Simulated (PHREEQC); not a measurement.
PHREEQC input (ion-association model, phreeqc.dat):

```
SOLUTION 1
  temp 25
  units mol/kgw
  pH 7 charge
  Cl 0.02
  Mg 0.0121
  C(4) 1.3e-05
  S(6) 0.0021
END
```

Output (species under 1e-12 mol/kgw left out):

```
Initial solution 1.

-----------------------------Solution composition------------------------------

	Elements           Molality       Moles

	C(4)              1.300e-05   1.300e-05
	Cl                2.000e-02   2.000e-02
	Mg                1.210e-02   1.210e-02
	S(6)              2.100e-03   2.100e-03

----------------------------Description of solution----------------------------

                                       pH  =   5.659      Charge balance
                                       pe  =   4.000
    Specific Conductance (µS/cm,  25°C)  = 2444
                        Density (g/cm³)  =   0.99810
                               Volume (L)  =   1.00311
                        Activity of water  =   0.999
                 Ionic strength (mol/kgw)  =   3.494e-02
                       Mass of water (kg)  =   1.000e+00
                 Total alkalinity (eq/kg)  =  -3.025e-16
                       Total CO2 (mol/kg)  =   1.300e-05
                       Temperature (°C)  =  25.00
                  Electrical balance (eq)  =   2.797e-16
 Percent error, 100*(Cat-|An|)/(Cat+|An|)  =   0.00
                               Iterations  =   7
                                  Total H  = 1.110124e+02
                                  Total O  = 5.551465e+01

----------------------------Distribution of species----------------------------

                                               Log       Log       Log    mole V
   Species          Molality    Activity  Molality  Activity     Gamma  cm³/mol

   H+              2.525e-06   2.192e-06    -5.598    -5.659    -0.061      0.00
   OH-             5.530e-09   4.615e-09    -8.257    -8.336    -0.078     -3.92
   H2O             5.551e+01   9.994e-01     1.744    -0.000     0.000     18.07
C(4)          1.300e-05
   CO2             1.033e-05   1.042e-05    -4.986    -4.982     0.003     34.43
   HCO3-           2.491e-06   2.113e-06    -5.604    -5.675    -0.072     24.91
   MgHCO3+         1.746e-07   1.464e-07    -6.758    -6.834    -0.077      5.59
   MgCO3           2.534e-10   2.555e-10    -9.596    -9.593     0.003    -17.09
   CO3-2           8.742e-11   4.521e-11   -10.058   -10.345    -0.286     -4.67
   (CO2)2          1.976e-12   1.992e-12   -11.704   -11.701     0.003     68.87
Cl            2.000e-02
   Cl-             2.000e-02   1.674e-02    -1.699    -1.776    -0.077     18.22
Mg            1.210e-02
   Mg+2            1.123e-02   5.922e-03    -1.949    -2.228    -0.278    -21.40
   MgSO4           8.655e-04   8.725e-04    -3.063    -3.059     0.003      5.84
   MgHCO3+         1.746e-07   1.464e-07    -6.758    -6.834    -0.077      5.59
   MgOH+           1.147e-08   9.805e-09    -7.940    -8.009    -0.068     (0)
   MgCO3           2.534e-10   2.555e-10    -9.596    -9.593     0.003    -17.09
S(6)          2.100e-03
   SO4-2           1.234e-03   6.285e-04    -2.909    -3.202    -0.293     15.10
   MgSO4           8.655e-04   8.725e-04    -3.063    -3.059     0.003      5.84
   HSO4-           1.592e-07   1.339e-07    -6.798    -6.873    -0.075     40.42

------------------------------Saturation indices-------------------------------

  Phase               SI** log IAP   log K(298 K,   1 atm)

  CO2(g)           -3.51     -4.98   -1.47  CO2
  H2(g)           -19.37    -22.47   -3.10  H2
  H2O(g)           -1.50     -0.00    1.50  H2O
  O2(g)           -44.55    -47.44   -2.89  O2

**For a gas, SI = log10(fugacity). Fugacity = pressure * phi / 1 atm.
  For ideal gases, phi = 1.
```

No solid was allowed to form. Rows of some solids may be left out of the saturation table. The pe isn't typed and stays at its default of 4, so the indices of metals, sulfur and redox gases mean little.
